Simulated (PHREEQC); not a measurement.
Consider water at 25 °C with 0.0099 mol BaCl2, 0.00014 mol Na2SO4 and 0.02 mol NaCl per kg of water. Closed to the air; pH follows from the charge balance.

The numbers come from PHREEQC with the ion-association model, wateq4f.dat.

```tsv
quantity	before	after
pH	6.99	10.05
ionic strength (mol/kgw)	0.0498	0.0500
SI of Halite (NaCl)	-4.85	-4.85
```

**Question.** Name the change that produced these shifts.
(A) temperature from 25 to 65 °C
(B) Na2SO4 replaced by Na2S at the same molality
(C) Na2SO4 left out
(D) BaCl2 left out
(E) diluted 5-fold with water

**Answer.** B, Na2SO4 replaced by Na2S at the same molality

Precipitation was switched off in this run. Some of these states are supersaturated (in Barite, for instance).
